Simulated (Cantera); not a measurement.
A Cantera script and what it prints.

```python
import numpy as np
import cantera as ct

gas_names = """
    N2 H2 NaCL
""".split()
cond_names = """
    Na(cr) Na(L) NH4CL(a) NH4CL(b)
""".split()


# ... load() reads the species with a 1 bar reference pressure and builds the phases ...
species = {s.name: s for s in load("nasa_gas.yaml", gas_names) + load("nasa_condensed.yaml", cond_names)}
# Each term lists the table entries of one substance; the one whose range holds T is used.
reactions = {
    '2 Na + 2 NH4Cl = N2(g) + 4 H2(g) + 2 NaCl(g)':
        [(-2, ['Na(cr)', 'Na(L)']), (-2, ['NH4CL(a)', 'NH4CL(b)']), (1, ['N2']), (4, ['H2']), (2, ['NaCL'])],
}


def pick(names, T):
    return next(species[n] for n in names if species[n].thermo.min_temp <= T <= species[n].thermo.max_temp)


results = []
for label, terms in reactions.items():
    print(label)
    print("     T/K   dH/kJ  dS/(J/K)   dG/kJ   log10 K")
    for T in [450, 475, 500, 525, 550, 575, 600, 625, 650, 675, 700]:
        used = [(nu, pick(names, T)) for nu, names in terms]
        dH = sum(nu * s.thermo.h(T) for nu, s in used) / 1e6
        dS = sum(nu * s.thermo.s(T) for nu, s in used) / 1e3
        dG = dH - T * dS / 1e3
        logK = -dG * 1e6 / (ct.gas_constant * T * np.log(10))
        results.append((label, T, dH, dS, dG, logK, [s.name for _, s in used]))
        print(f"{T:8g} {dH:8.1f} {dS:8.1f} {dG:8.1f} {logK:8.2f}")
```

It prints:

```
2 Na + 2 NH4Cl = N2(g) + 4 H2(g) + 2 NaCl(g)
     T/K   dH/kJ  dS/(J/K)   dG/kJ   log10 K
     450    255.0    851.6   -128.2    14.88
     475    246.3    832.7   -149.2    16.40
     500    245.9    831.7   -170.0    17.76
     525    245.3    830.5   -190.8    18.98
     550    244.5    829.2   -211.5    20.09
     575    243.7    827.7   -232.2    21.09
     600    242.7    826.0   -252.9    22.02
     625    241.6    824.2   -273.5    22.86
     650    240.4    822.3   -294.1    23.63
     675    239.1    820.3   -314.6    24.35
     700    237.6    818.2   -335.1    25.01
```

Standard-state values (1 bar) from the NASA 1993 polynomials, evaluated with Cantera. Condensed species are held in their standard states even where they would react or evaporate.
